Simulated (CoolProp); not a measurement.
A single-stage vapour-compression cycle with the fluid: evaporating at 298.15 K (dew point), condensing at 360.15 K (bubble point), superheat 2 K, subcooling 0 K, compressor efficiency 0.75, no pressure losses. The same conditions are run with several fluids, on thermodynamics alone (safety and materials aside).

The numbers come from the reference Helmholtz-energy equation of state of each fluid (diethyl ether: Thol 2014; chloromethane (R40): Thol 2014; isobutane: Bücker 2006; n-perfluorobutane: Gao 2022; dimethyl ether: Wu 2011; R236EA: Rui 2013) in CoolProp.

Rank diethyl ether, chloromethane (R40), isobutane, n-perfluorobutane, dimethyl ether, R236EA by cooling COP, highest first.

chloromethane (R40) (2.72), diethyl ether (2.59), dimethyl ether (2.46), isobutane (2.22), R236EA (2.19), n-perfluorobutane (0.845)

| fluid | pressure ratio | discharge temperature (K) | refrigerating effect (kJ/kg) | volumetric capacity (kJ/m³) |
|---|---|---|---|---|
| diethyl ether | 6.72 | 360.1 | 217 | 478 |
| chloromethane (R40) | 4.38 | 425.1 | 268 | 3490 |
| isobutane | 4.41 | 360.7 | 166 | 1500 |
| n-perfluorobutane | 5.04 | 360.2 | 13.9 | 393 |
| dimethyl ether | 4.35 | 383.4 | 238 | 2920 |
| R236EA | 5.73 | 360.1 | 74.8 | 1010 |

The compression ends wet for: diethyl ether; n-perfluorobutane; R236EA.
